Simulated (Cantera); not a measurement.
A perfectly stirred reactor is fed with C2H4 : O2 : N2 = 0.018 : 0.024 : 1 (molar parts), at 5.00 bar; it is held at 1400 K, and followed from long to short residence time.

Detailed kinetics in Cantera: GRI-Mech 3.0 (53 species, 325 reactions). GRI-Mech 3.0 was tuned for natural gas; its chemistry of ethylene as a main component is partial and can be far from experiment. The temperature is held fixed by assumption; the heat of reaction is taken as removed at once.

One state of this run: x C2H4 = 0.000457; x O2 = 0.000436; x HO2 = 1.58e-7; x CH2CO = 4.50e-5; x CH3 = 6.96e-6. x: mole fraction; the columns are a selection and need not sum to one.

Task: Which value of τ (s) does it belong to?
A. 17
B. 1.2
C. 0.035
D. 0.50

Result: D, 0.50
